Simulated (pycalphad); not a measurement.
All values are pycalphad results on the COST 507 light-alloy database (1999) (1 atm), not direct measurements. The database dates from 1999; later assessments differ in places, in temperatures and in the compounds included.

### Question
How does the equilibrium phase assembly of Al-2.1Si-2.6C (at.%) change on cooling from 1850 K to 500 K?

### Answer
```
T (K)                    phases above                  phases below
-------  ----------------------------  ----------------------------
1077.8                 AL4C3 + liquid      AL4C3 + AL8SIC7 + liquid
1039.8       AL4C3 + AL8SIC7 + liquid              AL8SIC7 + liquid
922.1                AL8SIC7 + liquid        AL8SIC7 + fcc + liquid
877.7          AL8SIC7 + fcc + liquid        AL4SIC4 + fcc + liquid
847.9          AL4SIC4 + fcc + liquid  AL4SIC4 + diamond (Si) + fcc
698 ± 1  AL4SIC4 + diamond (Si) + fcc  AL8SIC7 + diamond (Si) + fcc
```
Changes were sought between steps of 50 K, so a narrower field can be missed. At the top of the range, 1850 K, the alloy is not yet fully liquid: it holds liquid + AL4C3.

Database names, with the compositions (at.%) that they take in these runs: AL4C3: Al 57 C 43; AL8SIC7: Al 50 C 44 Si 6; AL4SIC4: Al 44 C 44 Si 11.
